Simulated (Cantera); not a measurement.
Input (Python, Cantera):

```python
import numpy as np
import cantera as ct

gas = ct.Solution("gri30.yaml")
gas.TPX = 1150, 73000, {'C2H4': 0.011, 'O2': 0.034, 'N2': 1}
reactor = ct.IdealGasConstPressureReactor(gas, energy="off", clone=False)
net = ct.ReactorNet([reactor])
net.rtol, net.atol = 1e-08, 1e-18
show = ['C2H4', 'O2', 'HCO', 'H2O', 'CH4']
times = np.geomspace(0.0009, 30, 15)

steps = ct.SolutionArray(gas, extra=["t"])
rows = []
print(f"{'t/s':>10s}{'T/K':>9s}{'P/Pa':>11s}" + "".join(f"{s:>11s}" for s in show))
for t in times:
    while net.time < t:
        t_next = net.step()
        steps.append(gas.state, t=t_next)
    rows.append([np.interp(t, steps.t, y) for y in (steps.T, steps.P, *steps(*show).X.T)])
    print(f"{t:10.3e}{rows[-1][0]:9.1f}{rows[-1][1]:11.4g}" + "".join(f"{x:11.3e}" for x in rows[-1][2:]))
rate = np.gradient(steps.T, steps.t)
print("integrator steps:", len(steps.t))
if steps.T.max() > steps.T[0] + 200:
    print(f"time of steepest temperature rise: {steps.t[rate.argmax()]:.4e} s")
gas.TPX = 1150, 73000, {'C2H4': 0.011, 'O2': 0.034, 'N2': 1}
gas.equilibrate("TP")
print(f"equilibrium (TP): T = {gas.T:.1f} K  " + "  ".join(f"{s} {gas[s].X[0]:.3e}" for s in show))
```

It prints:

```
       t/s      T/K       P/Pa       C2H4         O2        HCO        H2O        CH4
 9.000e-04   1150.0    7.3e+04  1.053e-02  3.254e-02  3.464e-11  6.256e-09  3.601e-10
 1.894e-03   1150.0    7.3e+04  7.432e-03  2.841e-02  3.811e-06  2.822e-03  1.326e-04
 3.984e-03   1150.0    7.3e+04  1.046e-03  1.574e-02  5.561e-07  1.330e-02  4.813e-04
 8.384e-03   1150.0    7.3e+04  2.602e-20  4.737e-03  1.462e-08  1.997e-02  8.467e-12
 1.764e-02   1150.0    7.3e+04  4.698e-19  1.927e-03  1.377e-09  2.058e-02  1.855e-14
 3.712e-02   1150.0    7.3e+04 -1.628e-18  1.232e-03  8.890e-11  2.088e-02  1.344e-16
 7.809e-02   1150.0    7.3e+04  9.612e-23  1.034e-03  4.471e-12  2.099e-02  2.186e-19
 1.643e-01   1150.0    7.3e+04  2.243e-31  9.766e-04  1.843e-13  2.103e-02  6.695e-22
 3.457e-01   1150.0    7.3e+04  5.909e-36  9.609e-04  6.455e-15  2.105e-02  5.978e-23
 7.275e-01   1150.0    7.3e+04  3.154e-38  9.572e-04  2.030e-16  2.105e-02  1.083e-23
 1.531e+00   1150.0    7.3e+04  4.352e-39  9.564e-04  6.511e-18  2.105e-02  9.082e-24
 3.221e+00   1150.0    7.3e+04  1.601e-40  9.563e-04  2.619e-19  2.105e-02  8.753e-25
 6.776e+00   1150.0    7.3e+04  1.072e-41  9.564e-04  1.743e-20  2.105e-02  1.931e-25
 1.426e+01   1150.0    7.3e+04  1.762e-42  9.564e-04  2.334e-21  2.105e-02  7.889e-26
 3.000e+01   1150.0    7.3e+04  5.015e-43  9.564e-04  5.299e-22  2.105e-02  4.237e-26
integrator steps: 2908
equilibrium (TP): T = 1150.0 K  C2H4 4.743e-57  O2 9.520e-04  HCO 1.518e-22  H2O 2.105e-02  CH4 4.577e-36
```

Model: GRI-Mech 3.0 (53 species, 325 reactions), integrated in Cantera. GRI-Mech 3.0 was tuned for natural gas; its chemistry of ethylene as a main component is partial and can be far from experiment. The temperature is held fixed by assumption; the heat of reaction is taken as removed at once.
